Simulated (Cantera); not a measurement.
Input: 1 mol CHF₃, 0.085 mol HCl, held at 3348 K and 100000 Pa.

Cantera equilibrium calculation (NASA polynomials, part measured and part estimated; ideal gas, pure solids and liquids). Candidate condensed phases: C, C₆H₆, C₇H₈, C₈H₁₈; 118 gas species. Gases not in the tables: C₂F₆ and larger saturated fluorocarbons. Equilibrium is a limit: real reactors are often held back by kinetics, nucleation or transport.

Base state: HF 0.397, F 0.336, CF₂ 0.146, CF 0.0738, Cl 0.0307, C₃ 0.00853, H 0.00219, CF₃ 0.00161 (mole fractions); condensed: C(graphite).

What changes in the equilibrium state with this change: HCl from 0.085 to 0.015 mol?


```csv
species,before,after
HF,0.397,0.386
F,0.336,0.353
CF₂,0.146,0.161
Cl,0.0307,0.00563
CF,0.0738,0.0776
HCl,0.000591,0.000100
ClF,5.79e-5,1.12e-5
CF₄,0.000349,0.000427
"C(graphite), mol",0.313,0.287
```

What changes in the equilibrium state with this change: CHF₃ replaced by C₂F₆?


```tsv
species	before	after
F	0.336	0.540
CF₂	0.146	0.311
CF	0.0738	0.0979
HF	0.397	0.0184
Cl	0.0307	0.0184
H₂	2.81e-5	2.34e-8
HCl	0.000591	1.02e-5
C₂H	8.96e-5	1.76e-6
C(graphite), mol	0.313	0
```
The feed counts by its element totals alone.

What changes in the equilibrium state with this change: HCl from 0.085 to 0.5 mol?


```
species             before    after
----------------  --------  -------
HF                   0.397    0.449
F                    0.336    0.248
Cl                  0.0307    0.148
CF₂                  0.146   0.0798
CF                  0.0738   0.0546
Cl₂                3.52e-6  8.16e-5
HCl               0.000591  0.00436
C₂HCl              2.88e-6  2.12e-5
CCl                9.56e-6  4.60e-5
C(graphite), mol     0.313    0.453
```
The tables' values for CCl are old estimates; treat these amounts as uncertain.
